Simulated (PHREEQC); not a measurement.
PHREEQC input (ion-association model, wateq4f.dat):

```
SOLUTION 1
  temp 25
  units mol/kgw
  pH 7 charge
  N(5) 0.3
  Pb 0.15
  Cl 0.07311
  Cu(2) 5.5e-05
END
```

Output (species under 1e-08 mol/kgw left out):

```
Initial solution 1.

-----------------------------Solution composition------------------------------

	Elements           Molality       Moles

	Cl                7.311e-02   7.311e-02
	Cu(2)             5.500e-05   5.500e-05
	N(5)              3.000e-01   3.000e-01
	Pb                1.500e-01   1.500e-01

----------------------------Description of solution----------------------------

                                       pH  =   1.246      Charge balance
                                       pe  =   4.000
                        Activity of water  =   0.991
                 Ionic strength (mol/kgw)  =   3.491e-01
                       Mass of water (kg)  =   1.000e+00
                 Total alkalinity (eq/kg)  =  -7.300e-02
                       Temperature (°C)  =  25.00
                  Electrical balance (eq)  =   1.682e-13
 Percent error, 100*(Cat-|An|)/(Cat+|An|)  =   0.00
                               Iterations  =  11
                                  Total H  = 1.110854e+02
                                  Total O  = 5.640622e+01

----------------------------Distribution of species----------------------------

                                               Log       Log       Log    mole V
   Species          Molality    Activity  Molality  Activity     Gamma  cm³/mol

   H+              7.300e-02   5.670e-02    -1.137    -1.246    -0.110      0.00
   H2O             5.551e+01   9.914e-01     1.744    -0.004     0.000     18.07
Cl            7.311e-02
   Cl-             4.292e-02   2.874e-02    -1.367    -1.541    -0.174     (0)
   PbCl+           2.835e-02   2.073e-02    -1.547    -1.683    -0.136     (0)
   PbCl2           8.712e-04   9.441e-04    -3.060    -3.025     0.035     (0)
   PbCl3-          2.948e-05   2.155e-05    -4.530    -4.666    -0.136     (0)
   CuCl+           1.690e-06   1.144e-06    -5.772    -5.942    -0.170     (0)
   PbCl4-2         1.038e-06   2.965e-07    -5.984    -6.528    -0.544     (0)
   CuCl2           1.629e-08   1.765e-08    -7.788    -7.753     0.035     (0)
Cu(2)         5.500e-05
   Cu+2            5.329e-05   1.478e-05    -4.273    -4.830    -0.557     (0)
   CuCl+           1.690e-06   1.144e-06    -5.772    -5.942    -0.170     (0)
   CuCl2           1.629e-08   1.765e-08    -7.788    -7.753     0.035     (0)
N(5)          3.000e-01
   NO3-            2.426e-01   1.565e-01    -0.615    -0.805    -0.190     (0)
   PbNO3+          5.735e-02   4.193e-02    -1.241    -1.377    -0.136     (0)
Pb            1.500e-01
   Pb+2            6.340e-02   1.811e-02    -1.198    -1.742    -0.544     (0)
   PbNO3+          5.735e-02   4.193e-02    -1.241    -1.377    -0.136     (0)
   PbCl+           2.835e-02   2.073e-02    -1.547    -1.683    -0.136     (0)
   PbCl2           8.712e-04   9.441e-04    -3.060    -3.025     0.035     (0)
   PbCl3-          2.948e-05   2.155e-05    -4.530    -4.666    -0.136     (0)
   PbCl4-2         1.038e-06   2.965e-07    -5.984    -6.528    -0.544     (0)
   Pb2OH+3         4.195e-08   2.504e-09    -7.377    -8.601    -1.224     (0)

------------------------------Saturation indices-------------------------------

  Phase               SI** log IAP   log K(298 K,   1 atm)

  Atacamite       -14.81     -7.47    7.34  Cu2(OH)3Cl
  Cotunnite        -0.05     -4.82   -4.77  PbCl2
  Cu(OH)2         -10.98     -2.34    8.64  Cu(OH)2
  Cu2(OH)3NO3     -15.98     -6.74    9.24  Cu2(OH)3NO3
  H2(g)           -10.49    -13.64   -3.15  H2
  H2O(g)           -1.51     -0.00    1.51  H2O
  Litharge        -11.97      0.75   12.72  PbO
  Massicot        -12.16      0.75   12.91  PbO
  Melanothallite  -11.64     -7.91    3.73  CuCl2
  Minium          -60.96     12.73   73.69  Pb3O4
  O2(g)           -62.21    -65.10   -2.89  O2
  Pb(OH)2          -7.41      0.74    8.15  Pb(OH)2
  Pb2O(OH)2       -24.71      1.49   26.20  PbO:Pb(OH)2
  Pb2O3           -49.06     11.98   61.04  Pb2O3
  PbMetal         -14.01     -9.74    4.27  Pb
  PbO:0.3H2O      -12.23      0.75   12.98  PbO:0.33H2O
  Plattnerite     -38.06     11.24   49.30  PbO2
  Tenorite         -9.96     -2.34    7.62  CuO

**For a gas, SI = log10(fugacity). Fugacity = pressure * phi / 1 atm.
  For ideal gases, phi = 1.
```

No solid was allowed to form. Species that the database lacks are ignored. Rows of some solids may be left out of the saturation table. The pe isn't typed and stays at its default of 4, so the indices of metals, sulfur and redox gases mean little.
